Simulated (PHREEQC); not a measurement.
0.08 g of hydrous ferric oxide (600 m²/g; 0.2 weak and 0.005 strong sites per Fe, Dzombak-Morel constants, diffuse double layer) in 1 kg of water with 0.3 mol/kgw of an inert sodium salt and 0.00023 mol/kgw CdCl2, 1.9e-06 mol/kgw NiCl2 and 0.00047 mol/kgw Na2SO4, at 25 °C; the pH is set by adding NaOH or the inert anion's acid. Oxygen alone is held at its pressure in air (log pO2 = -0.68). No CO2 enters from the air. Nothing may precipitate in this run.

Base run: PHREEQC, ion-association model, wateq4f.dat. Each further column changes one thing. The table gives Cd sorbed (%).

| pH | base | no electrostatic term (-no_edl) | background salt from 0.3 to 0.03 mol/kgw | oxide from 0.08 to 0.4 g/kgw |
|---|---|---|---|---|
| 3 | 0.0 | 0.0 | 0.0 | 0.0 |
| 4.5 | 0.0 | 0.0 | 0.0 | [?] |
| 5.5 | 0.8 | 1.0 | 1.1 | [?] |
| 7 | 7.6 | 16.3 | [?] | [?] |
| 8.5 | 39.4 | 67.8 | [?] | 97.6 |
| 9.5 | 45.0 | 73.7 | 41.6 | 99.9 |
| 11 | 41.5 | 53.5 | [?] | [?] |

Problem. Some entries are withheld; supply them.

Solution. 
- 4.5, oxide from 0.08 to 0.4 g/kgw: 0.1
- 5.5, oxide from 0.08 to 0.4 g/kgw: 4.0
- 7, background salt from 0.3 to 0.03 mol/kgw: 9.2
- 7, oxide from 0.08 to 0.4 g/kgw: 31.5
- 8.5, background salt from 0.3 to 0.03 mol/kgw: 37.5
- 11, background salt from 0.3 to 0.03 mol/kgw: 40.5
- 11, oxide from 0.08 to 0.4 g/kgw: 100.0

In at least one series the solution becomes supersaturated in solids that the run did not let form, among them Cd(OH)2, Ni(OH)2. The oxide is taken as insoluble; below pH 4 it would dissolve.
